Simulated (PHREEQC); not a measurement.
Solution A (0.0014 mol CsOH, 2.5e-06 mol H4SiO4 and 0.00043 mol K2CO3 per kg of water) is mixed with solution B (3.9 mmol/kgw NaH2PO4 and 12 mmol/kgw HCl) at 20 °C; shares are by mass of water, 1 kg in all. O2 is buffered at 0.21 atm. No CO2 enters from the air. Solids allowed: Quartz, Halite, Nahcolite, Natron. Others were left out.

Equilibrium calculation in PHREEQC: ion-association model, wateq4f.dat.

```json
[
 {"share of solution B": "0", "pH": "11.30", "H3SiO4- (mol/kgw)": "2.38e-6", "CO3-2 (mol/kgw)": "0.000391"},
 {"share of solution B": "0.1", "pH": "(withheld)", "H3SiO4- (mol/kgw)": "5.35e-7", "CO3-2 (mol/kgw)": "4.12e-5"},
 {"share of solution B": "0.2", "pH": "(withheld)", "H3SiO4- (mol/kgw)": "5.10e-13", "CO3-2 (mol/kgw)": "2.89e-14"},
 {"share of solution B": "0.3", "pH": "(withheld)", "H3SiO4- (mol/kgw)": "1.37e-13", "CO3-2 (mol/kgw)": "0"},
 {"share of solution B": "0.4", "pH": "2.55", "H3SiO4- (mol/kgw)": "7.13e-14", "CO3-2 (mol/kgw)": "0"},
 {"share of solution B": "0.5", "pH": "2.41", "H3SiO4- (mol/kgw)": "4.32e-14", "CO3-2 (mol/kgw)": "0"},
 {"share of solution B": "0.6", "pH": "(withheld)", "H3SiO4- (mol/kgw)": "2.74e-14", "CO3-2 (mol/kgw)": "0"},
 {"share of solution B": "0.7", "pH": "2.22", "H3SiO4- (mol/kgw)": "1.71e-14", "CO3-2 (mol/kgw)": "0"},
 {"share of solution B": "0.8", "pH": "2.15", "H3SiO4- (mol/kgw)": "0", "CO3-2 (mol/kgw)": "0"},
 {"share of solution B": "0.9", "pH": "(withheld)", "H3SiO4- (mol/kgw)": "0", "CO3-2 (mol/kgw)": "0"},
 {"share of solution B": "1", "pH": "2.05", "H3SiO4- (mol/kgw)": "0", "CO3-2 (mol/kgw)": "0"}
]
```

Some entries are withheld; supply them.


- 0.1, pH: 9.38
- 0.2, pH: 3.29
- 0.3, pH: 2.77
- 0.6, pH: 2.30
- 0.9, pH: 2.10

Complexes and solids missing from the database can't appear. H3PO4, which wateq4f.dat lacks, is added to it with the constant of phreeqc.dat.
